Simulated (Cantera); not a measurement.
# TEOS + NO + N₂ + H₂O (silicon oxide and oxynitride deposition)

Input: 1 mol TEOS, a varied amount of NO, 5.1 mol N₂, 0.15 mol H₂O, held at 0.143 Torr.

These are equilibrium values from Cantera (NASA tables, ideal gas, pure condensed phases), not measurements of a reactor. Candidate condensed phases: C, C₆H₆, C₇H₈, C₈H₁₈, H₂O, Si, SiC, SiO₂, Si₂N₂O, Si₃N₄; 151 gas species. The feed counts by its element totals alone. The tables hold silica as quartz up to 1696 K and as liquid above; real silica turns to tridymite and cristobalite and melts near 1996 K. Kinetics and transport are ignored.

Map the stable condensed phases over T = 1848, 1873, 1898, 1923, 1948, 1973, 1998, 2023, 2048, 2073 K and n(NO) in mol = 0.84, 1.5, 2.5, 4.4, 7.6, 13, 23.


```
T in K \ n(NO) in mol
         0.84  1.5  2.5  4.4  7.6   13   23
   2073     A    A    A    B    B    B    B
   2048     C    C    C    B    B    B    B
   2023     C    C    C    B    B    B    B
   1998     C    C    C    B    B    B    B
   1973     C    C    C    B    B    B    D
   1948     C    C    C    B    B    B    D
   1923     C    C    C    E    B    B    D
   1898     C    C    C    E    B    B    D
   1873     C    C    C    E    B    D    D
   1848     C    C    C    E    B    D    D
```
A: C; B: gas only; C: C + SiC; D: SiO₂; E: SiC.
